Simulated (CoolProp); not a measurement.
A single-stage vapour-compression cycle with the fluid: evaporating at 326.15 K (dew point), condensing at 369.15 K (bubble point), superheat 0 K, subcooling 8 K, compressor efficiency 0.85, no pressure losses. The same conditions are run with several fluids, on thermodynamics alone (safety and materials aside).

Values from CoolProp's reference Helmholtz-energy equation of state of each fluid (cyclopropane: Polt 1992; isohexane: Lemmon 2006; R245ca: Zhou 2016; n-butane: Bücker 2006; trans-2-butene: Lemmon 2005; R1234ze(E): Thol 2016). The equations of Platzer and Polt are older, rougher fits.

```
fluid           cooling COP  pressure ratio  discharge temperature (K)  refrigerating effect (kJ/kg)  volumetric capacity (kJ/m³)
--------------  -----------  --------------  -------------------------  ----------------------------  ---------------------------
cyclopropane              …            2.36                      380.4                           261                         7350
isohexane              5.56            3.49                      369.1                           242                          642
R245ca                 5.45            3.20                      369.2                           136                         1940
n-butane                  …               …                      369.1                             …                         3080
trans-2-butene         5.38            2.67                      369.2                           258                         3190
R1234ze(E)             4.49            2.60                          …                          86.6                         5030
```

Q: Some entries are withheld; supply them.

A: 
- cyclopropane, cooling COP: 5.05
- n-butane, cooling COP: 5.23
- n-butane, pressure ratio: 2.63
- n-butane, refrigerating effect (kJ/kg): 233
- R1234ze(E), discharge temperature (K): 373.1

The compression ends wet for: isohexane; R245ca; n-butane; trans-2-butene.
